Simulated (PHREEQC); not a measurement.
Na2CO3 is added in steps, without added water, to 1 kg of water holding 190 mmol/kgw NaHS, 82 mmol/kgw NaCl and 0.094 mmol/kgw NaAsO2, at 25 °C. The system is closed to oxygen. CO2 is held at log p = -3.4 (atm). Nothing may precipitate in this run.

Base run: PHREEQC, ion-association model, wateq4f.dat. Each further column changes one thing. The table gives CO3-2 (mol/kgw).

```
Na2CO3 added (mol)      base  NaAsO2 left out  NaCl left out  NaAsO2 replaced by Na2CO3 at the same molality  solids may form
------------------  --------  ---------------  -------------  ----------------------------------------------  ---------------
0                   0.000106         0.000100       0.000107                                        0.000106         0.000106
0.00675              0.00110          0.00108        0.00116                                         0.00110          0.00110
0.0135               0.00267          0.00265        0.00287                                         0.00267          0.00267
0.02025              0.00445          0.00442        0.00482                                         0.00445          0.00445
0.02475              0.00569          0.00566        0.00618                                         0.00569          0.00569
0.0315               0.00759          0.00756        0.00827                                         0.00759          0.00759
0.03825              0.00952          0.00949         0.0104                                         0.00952          0.00952
0.045                 0.0115           0.0114         0.0125                                          0.0115           0.0115
```

The polysulfide entries of wateq4f.dat were taken out for this run. Solids allowed in the column 'solids may form': Arsenolite, Orpiment, Halite, Nahcolite, Natron.
